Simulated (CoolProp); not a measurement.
CHF3 (R23) at 298.15 K and 3.5 MPa flows at 1.1 m/s in a round tube of 20 mm bore and 45 µm roughness, fully developed (64/Re and Nu = 3.66 if laminar; Colebrook and Gnielinski if turbulent). Each further row changes one setting.

Model: reference Helmholtz-energy equation of state, Penoncello 2003, in CoolProp.

```tsv
case	Reynolds number	Darcy friction factor	pressure drop (Pa/m)	heat-transfer coefficient (W/(m² K))	mass flow (kg/h)
as stated	197000	0.0250	114	704	187
velocity 2.2 m/s	394000	___	___	1390	374
diameter 40 mm	394000	___	47.5	___	748
```

Question: Complete the blanks.

Answer: 
- velocity 2.2 m/s, Darcy friction factor: 0.0246
- velocity 2.2 m/s, pressure drop (Pa/m): 448
- diameter 40 mm, Darcy friction factor: 0.0209
- diameter 40 mm, heat-transfer coefficient (W/(m² K)): 595

Viscosity comes from a separate model (Shan 2000). Thermal conductivity comes from a separate model (Shan 2000).
